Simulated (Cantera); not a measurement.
Predominance diagram of V at 1200 K against the partial pressures of O₂ and N₂ (log10, bar). Cantera with NASA thermochemical tables; ideal gases at 1 bar, condensed phases pure. Candidates: V(s), VN(s), VO(s), V₂O₃(s), V₂O₄(s), V₂O₅(l). Only these pure phases compete in this equilibrium. VN, VO: taken at fixed stoichiometry. Not in the tables: V₃O₅ to V₆O₁₃, V₂N.

Task: Which phase is stable at these pairs, and which metal-bearing vapour leads over it? (-12.7, -10.9); (0, -15.6); (-3.8, -15.6); (-8.3, -18); (-7.6, -18); (-11.5, -8.5); (-5.1, -8.5)

Result: 
```csv
log p(O₂),log p(N₂),phase,chief vapour,log p (bar)
-12.7,-10.9,V₂O₃(s),VO₂,-11.6
0,-15.6,V₂O₅(l),VO₂,-11.6
-3.8,-15.6,V₂O₄(s),VO₂,-11.0
-8.3,-18,V₂O₄(s),VO₂,-11.0
-7.6,-18,V₂O₄(s),VO₂,-11.0
-11.5,-8.5,V₂O₃(s),VO₂,-11.3
-5.1,-8.5,V₂O₄(s),VO₂,-11.0
```
